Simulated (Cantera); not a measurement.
A closed system holds: 1 mol Al2O3, 0.31 mol MgO, 4.8 mol H2, equilibrated at 827 °C and 165 Torr.

Equilibrium computed with Cantera from the NASA thermochemical tables; the gas is ideal and each condensed phase is pure. Candidate condensed phases: Al, Al2O3, H2O, Mg, MgAl2O4, MgO, Mg(OH)2; 25 gas species. Mutual solubility and eutectic melting of coexisting phases are not modelled. Condensed phases not in the tables: alloys, solid solutions and most ternary compounds. Rates play no part.

Base state: H2 1.00 (mole fractions); condensed: Al2O3(s) + MgAl2O4(s).

Q: What changes in the equilibrium state with this change: temperature from 827 °C to 1627 °C?

A: 
| species | before | after |
|---|---|---|
| H2 | 1.00 | 0.996 |
| H | 5.51e-8 | 0.00169 |
| H2O | 8.78e-9 | 0.000975 |
| Mg | 8.75e-9 | 0.000967 |
| Al2O3(s), mol | 0.690 | 0.695 |
| MgAl2O4(s), mol | 0.310 | 0.305 |
